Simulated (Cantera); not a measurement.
Cantera run:

```python
import numpy as np
import cantera as ct

gas_names = """
    C CN CO CO2 C2 CCN CNC C2N2 C2O C3 C3O2 C4 C4N2 C5 N NCO NO NO2 NO3 N2 N2O O O2 O3 Si SiC SiC2 SiN
    SiO SiO2 Si2 Si2C Si2N Si3
""".split()
cond_names = """
    C(gr) Si(cr) Si(L) SiC(b) SiO2(Lqz) SiO2(hqz) SiO2(L) Si2N2O(s) Si3N4(a)
""".split()


# ... load() reads the species with a 1 bar reference pressure and builds the phases ...
atoms = {
    'SiC': {'Si': 1, 'C': 1},
    'CO2': {'C': 1, 'O': 2},
    'N2': {'N': 2},
}
top_T = {'C(gr)': 4500, 'SiC(b)': 3050, 'Si2N2O(s)': 2100, 'Si3N4(a)': 2400}  # K; cautious upper limits of use, not melting points


# ... equilibrate(T, P, feed) seeds the gas with the atoms and calls Mixture.equilibrate('TP', solver="vcs", rtol=1e-11, max_steps=5000) ...
results = []
feed = {'SiC': 1, 'CO2': 0.39, 'N2': 3.9}  # mol
T = 2200  # K
P = 110  # Pa
mix = equilibrate(T, P, feed)
results.append((T, P, feed, dict(zip(mix.species_names, mix.species_moles))))
print(gas.report(threshold=1e-05))
for i in range(1, mix.n_phases):
    print(f"{mix.phase(i).name:16s} {mix.phase_moles(i):12.5e} mol")
```

Result:

```
       temperature   2200 K
          pressure   110 Pa
           density   0.00017035 kg/m^3
  mean mol. weight   28.328 kg/kmol
   phase of matter   gas

                          1 kg             1 kmol
                     ---------------   ---------------
          enthalpy        2.7119e+06        7.6822e+07  J
   internal energy        2.0662e+06        5.8531e+07  J
           entropy             11193        3.1708e+05  J/K
    Gibbs function       -2.1913e+07       -6.2076e+08  J
 heat capacity c_p            1258.3             35645  J/K
 heat capacity c_v            964.79             27330  J/K

                      mass frac. Y      mole frac. X     chem. pot. / RT
                     ---------------   ---------------   ---------------
                CN        8.4862e-05        9.2397e-05           -20.691
                CO            0.1472           0.14887           -42.792
                N2           0.76736           0.77596           -34.333
                Si          0.061947          0.062482           -8.0997
              SiC2         0.0036606         0.0019901           -15.149
               SiN        0.00045794         0.0003082           -25.266
               SiO         0.0099072         0.0063662           -47.366
               Si2        0.00036981        0.00018651           -16.199
              Si2C         0.0088229         0.0036658           -19.724
              Si2N        0.00015719        6.3454e-05           -33.366
     [  +24 minor]        3.0128e-05        1.3882e-05

C(gr)             0.00000e+00 mol
Si(L)             0.00000e+00 mol
SiC(b)            6.03054e-01 mol
SiO2(L)           0.00000e+00 mol
Si3N4(a)          0.00000e+00 mol
```

Equilibrium computed with Cantera from the NASA thermochemical tables; the gas is ideal and each condensed phase is pure. The tables' values for SiN are old estimates; treat these amounts as uncertain.
